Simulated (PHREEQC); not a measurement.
Part of a PHREEQC output (ion-association model, phreeqc.dat) (species under 1e-09 mol/kgw left out):

```
Initial solution 1.

-----------------------------Solution composition------------------------------

	Elements           Molality       Moles

	B                 2.300e-02   2.300e-02
	Cl                1.180e+00   1.180e+00
	Cu(2)             5.900e-01   5.900e-01
	N(5)              1.500e-02   1.500e-02

----------------------------Description of solution----------------------------

                                       pH  =   1.957      Charge balance
                                       pe  =   4.000
    Specific Conductance (µS/cm,  25°C)  = 60966
                        Density (g/cm³)  =   1.06656
                               Volume (L)  =   1.01419
                        Activity of water  =   0.973
                 Ionic strength (mol/kgw)  =   1.338e+00
                       Mass of water (kg)  =   1.000e+00
                 Total alkalinity (eq/kg)  =  -1.500e-02
                       Temperature (°C)  =  25.00
                  Electrical balance (eq)  =   7.926e-09
 Percent error, 100*(Cat-|An|)/(Cat+|An|)  =   0.00
                               Iterations  =   9
                                  Total H  = 1.110964e+02
                                  Total O  = 5.562022e+01

----------------------------Distribution of species----------------------------

                                               Log       Log       Log    mole V
   Species          Molality    Activity  Molality  Activity     Gamma  cm³/mol

   H+              1.500e-02   1.103e-02    -1.824    -1.957    -0.133      0.00
   H2O             5.551e+01   9.730e-01     1.744    -0.012     0.000     18.07
B             2.300e-02
   H3BO3           2.300e-02   3.130e-02    -1.638    -1.505     0.134     39.23
   H2BO3-          1.913e-09   1.633e-09    -8.718    -8.787    -0.069     (0)
Cl            1.180e+00
   Cl-             9.440e-01   5.620e-01    -0.025    -0.250    -0.225     19.08
   CuCl+           1.872e-01   1.092e-01    -0.728    -0.962    -0.234      2.85
   CuCl2           2.423e-02   3.296e-02    -1.616    -1.482     0.134     31.02
   CuCl3-          1.127e-04   6.574e-05    -3.948    -4.182    -0.234     (0)
   CuCl4-2         1.206e-06   1.852e-07    -5.919    -6.732    -0.814     (0)
Cu(2)         5.900e-01
   Cu+2            3.784e-01   7.220e-02    -0.422    -1.141    -0.719    -24.94
   CuCl+           1.872e-01   1.092e-01    -0.728    -0.962    -0.234      2.85
   CuCl2           2.423e-02   3.296e-02    -1.616    -1.482     0.134     31.02
   CuCl3-          1.127e-04   6.574e-05    -3.948    -4.182    -0.234     (0)
   CuCl4-2         1.206e-06   1.852e-07    -5.919    -6.732    -0.814     (0)
   CuOH+           1.092e-07   6.368e-08    -6.962    -7.196    -0.234     (0)
   Cu2(OH)2+2      3.347e-09   1.775e-09    -8.475    -8.751    -0.275     (0)
N(5)          1.500e-02
   NO3-            1.500e-02   7.951e-03    -1.824    -2.100    -0.276     30.67

------------------------------Saturation indices-------------------------------

  Phase               SI** log IAP   log K(298 K,   1 atm)

  H2(g)           -11.96    -15.06   -3.10  H2
  H2O(g)           -1.51     -0.01    1.50  H2O
  O2(g)           -59.38    -62.27   -2.89  O2

**For a gas, SI = log10(fugacity). Fugacity = pressure * phi / 1 atm.
  For ideal gases, phi = 1.
```

### Question
What share of the Cu does its main species hold, and what mean charge does dissolved Cu carry?

### Answer
Cu+2 holds 64 % of the Cu; over all its species the charge per Cu is 1.60.

Precipitation was switched off in this run. The ionic strength is past about 0.7 mol/kgw, beyond the range of this activity model, so the values are rough. Species that the database lacks are ignored. Rows of some solids may be left out of the saturation table. The pe isn't typed and stays at its default of 4, so the indices of metals, sulfur and redox gases mean little. The printed conductance leaves out ions that have no diffusion coefficient in the database.
